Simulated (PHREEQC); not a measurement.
PHREEQC input (ion-association model, wateq4f.dat):

```
SOLUTION 1
  temp 25
  units mol/kgw
  pH 7 charge
END
SELECTED_OUTPUT 1
  -reset false
  -pH true
  -pe true
  -ionic_strength true
  -water true
  -totals C Si C(-4) C(4)
  -molalities H+ CO3-2 H4SiO4 H3SiO4- H2SiO4-2 CO2 HCO3- O2 OH-
  -equilibrium_phases SiO2(a)
PRINT
  -reset false
USE solution 1
EQUILIBRIUM_PHASES 1
  SiO2(a) 0 0.2
  O2(g) -0.68 10
  CO2(g) -5 10
END
# ... the last block is repeated for the other 10 points of log pCO2 (atm)
```

Selected output (columns that matter, 11 of 11 rows; log pCO2 (atm) added in front):

```
log pCO2 (atm)	pH	mu	C	Si	m_H+	m_H4SiO4	m_CO2	m_OH-
-5	6.1745	6.698e-07	5.6698e-07	0.0019421	6.6979e-07	0.0019417	3.4046e-07	1.4974e-08
-4.5	6.0553	8.8145e-07	1.6211e-06	0.001942	8.8142e-07	0.0019417	1.0766e-06	1.1382e-08
-4	5.8711	1.3475e-06	4.5314e-06	0.0019419	1.3474e-06	0.0019417	3.4046e-06	7.4496e-09
-3.5	5.6469	2.259e-06	1.2893e-05	0.0019418	2.2589e-06	0.0019417	1.0766e-05	4.4471e-09
-3	5.4057	3.9384e-06	3.7908e-05	0.0019418	3.9383e-06	0.0019417	3.4045e-05	2.5536e-09
-2.5	5.1586	6.9626e-06	0.00011458	0.0019417	6.9626e-06	0.0019417	0.00010766	1.4466e-09
-2	4.9095	1.2368e-05	0.0003528	0.0019417	1.2368e-05	0.0019417	0.00034045	8.1605e-10
-1.5	4.6598	2.2008e-05	0.0010986	0.0019416	2.2008e-05	0.0019416	0.0010766	4.5983e-10
-1	4.4099	3.9198e-05	0.0034437	0.0019415	3.9198e-05	0.0019414	0.0034045	2.591e-10
-0.5	4.1599	6.9862e-05	0.010836	0.0019409	6.9862e-05	0.0019409	0.010766	1.4605e-10
0	3.91	0.0001246	0.034169	0.0019394	0.0001246	0.0019394	0.034045	8.2379e-11
```
